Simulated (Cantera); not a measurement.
# Stirred combustor or abatement burner

A perfectly stirred reactor is fed with 5.31 % C₂H₄, 19.9 % O₂, 74.8 % N₂, equivalence ratio 0.80, at 19.0 bar; it is adiabatic with a 300 K inlet, and is followed from long to short residence time, starting on the burning branch (τ in s: 0.36, 0.11, 0.031, 0.0092, 0.0027, 0.0008, 0.00023, 6.9e-05, 2e-05, 6e-06).

Detailed kinetics in Cantera: GRI-Mech 3.0 (53 species, 325 reactions). GRI-Mech 3.0 was tuned for natural gas; its chemistry of ethylene as a main component is partial and can be far from experiment. The pressure lies above the range GRI-Mech 3.0 was tuned for (to about 10 atm).

```tsv
τ (s)	T (K)	x C₂H₄	x O₂	x CH₃	x CH₂O	x C₂H₆
0.36	2187	7.57e-8	0.0378	5.53e-9	5.74e-9	<1e-12
0.11	2190	2.42e-7	0.0384	1.79e-8	1.86e-8	<1e-12
0.031	2192	8.33e-7	0.0391	6.24e-8	6.50e-8	<1e-12
0.0092	2191	2.66e-6	0.0396	2.03e-7	2.11e-7	1.78e-12
0.0027	2187	8.03e-6	0.0400	6.35e-7	6.54e-7	1.07e-11
0.00080	2174	2.14e-5	0.0407	1.82e-6	1.84e-6	6.84e-11
0.00023	2144	5.33e-5	0.0422	5.01e-6	5.02e-6	4.47e-10
6.9e-5	2089	0.000128	0.0454	1.33e-5	1.34e-5	3.07e-9
2.0e-5	1972	0.000381	0.0531	4.12e-5	4.38e-5	3.92e-8
6.0e-6	300	0.0531	0.199	<1e-12	<1e-12	<1e-12
```
x: mole fraction; the columns are a selection and need not sum to one.
